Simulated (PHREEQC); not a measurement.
Make-up at 25 °C: 0.12 mol/kgw FeCl3, 0.014 mol/kgw Na2SeO4 and 0.00016 mol/kgw NaH2PO4. Closed to the air; pH follows from the charge balance.

Model: ion-association model, wateq4f.dat, run in PHREEQC.

Each row changes one thing in this solution. Precipitation was switched off in this run.

| case | pH | ionic strength (mol/kgw) | FeCl+2 (mol/kgw) | Fe+3 (mol/kgw) | FeCl2+ (mol/kgw) | SeO4-2 (mol/kgw) | SI of Strengite (FePO4:2H2O) | SI of Halite (NaCl) |
|---|---|---|---|---|---|---|---|---|
| as made | 1.89 | 0.496 | 0.0598 | 0.0273 | 0.0138 | 0.0114 | +0.76 | -4.04 |
| FeCl3 from 0.12 to 0.132 mol/kgw | 1.89 | 0.531 | 0.0676 | 0.0287 | 0.0163 | 0.0113 | +0.74 | -4.01 |
| temperature from 25 to 5 °C | 2.01 | 0.510 | 0.0454 | 0.0398 | 0.0212 | 0.0127 | +0.66 | -3.98 |
| temperature from 25 to 90 °C | 1.66 | 0.475 | 0.0731 | 0.00690 | 0.00267 | 0.00560 | +1.08 | -4.19 |
| 0.0094 mol/kgw NaOH added | 1.98 | 0.508 | 0.0568 | 0.0256 | 0.0131 | 0.0118 | +0.93 | -3.91 |
| 0.03 mol/kgw CO2 added | 1.89 | 0.496 | 0.0598 | 0.0273 | 0.0138 | 0.0114 | +0.76 | -4.04 |

Some of these states are supersaturated (in Strengite, Hematite (slow to form), for instance). H3PO4, which wateq4f.dat lacks, is added to it with the constant of phreeqc.dat. Away from 25 °C the constants follow the database's enthalpies or fits; those with neither stay at their 25 °C values.
